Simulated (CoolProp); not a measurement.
The fluid at 243.22 K and 1.69 MPa flows at 0.44 m/s in a round tube of 20 mm bore and 15 µm roughness, fully developed (64/Re and Nu = 3.66 if laminar; Colebrook and Gnielinski if turbulent). The same conditions are run with several fluids, on thermodynamics alone (safety and materials aside).

Model: reference Helmholtz-energy equation of state of each fluid (ethane: Bücker 2006; R1234ze(E): Thol 2016; ammonia: Gao 2020; CHF3 (R23): Penoncello 2003; methanol: de Reuck 1993), in CoolProp.

| fluid | Reynolds number | Darcy friction factor | pressure drop (Pa/m) | heat-transfer coefficient (W/(m² K)) | mass flow (kg/h) |
|---|---|---|---|---|---|
| ethane | 47500 | 0.0235 | 52.5 | 1160 | 230 |
| R1234ze(E) | 29800 | 0.0254 | 163 | 930 | 660 |
| ammonia | 24400 | 0.0264 | 86.7 | 3250 | 338 |
| CHF3 (R23) | 73500 | 0.0221 | 131 | 1460 | 609 |
| methanol | 5140 | 0.0379 | 154 | 579 | 418 |

Transport values come from each fluid's own correlations; those of R1234ze(E) are estimates that may be off by 10 % or more.
